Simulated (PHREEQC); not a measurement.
Metal-bearing waste water

Make-up at 25 °C: 5 mmol/kgw CdCl2, 0.051 mmol/kgw NiCl2, 0.33 mmol/kgw H2SO4 and 0.66 mmol/kgw Na2SO4. Closed to the air; pH follows from the charge balance.

The numbers come from PHREEQC with the ion-association model, wateq4f.dat.

Problem. Give the saturation index SI = log(IAP/K) of Morenosite (NiSO4:7H2O), CdOHCl (CdOHCl), before anything precipitates. Which could form?

Solution. Morenosite -5.52; CdOHCl -5.11. All of them are undersaturated. (pH 3.24.)

A positive SI says that a solid can form, not how fast.
